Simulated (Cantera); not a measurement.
Hydrogen reduction and annealing atmospheres: FeS + H2 + H2O

Input: 1 mol FeS, a varied amount of H2, 0.75 mol H2O, equilibrated at 220 Pa.

These are equilibrium values from Cantera (NASA tables, ideal gas, pure condensed phases), not measurements of a reactor. Candidate condensed phases: Fe, FeO, Fe(OH)2, Fe(OH)3, FeS, FeSO4, FeS2, Fe2O3, Fe2(SO4)3, Fe3O4, H2O, H2SO4, S; 22 gas species. Metal and sulfide melt together well below either melting point, which pure phases cannot show. Mutual solubility and eutectic melting of coexisting phases are not modelled. FeS: taken at fixed stoichiometry. Rates play no part.

Map the stable condensed phases over T = 452, 602, 752, 902, 1052, 1202, 1352, 1502, 1652, 1802 °C and n(H2) in mol = 48, 89, 160, 300, 560, 1000, 1900.


```
T in °C \ n(H2) in mol
           48   89  160  300  560 1000 1900
   1802     A    A    A    A    A    A    A
   1652     A    A    A    A    A    A    A
   1502     B    B    A    A    A    A    A
   1352     B    B    B    B    B    B    A
   1202     B    B    B    B    B    B    B
   1052     C    C    B    B    B    B    B
    902     C    C    C    B    B    B    B
    752     C    C    C    C    C    B    B
    602     C    C    C    C    C    C    C
    452     C    C    C    C    C    C    C
```
A: gas only; B: Fe; C: Fe + FeS.
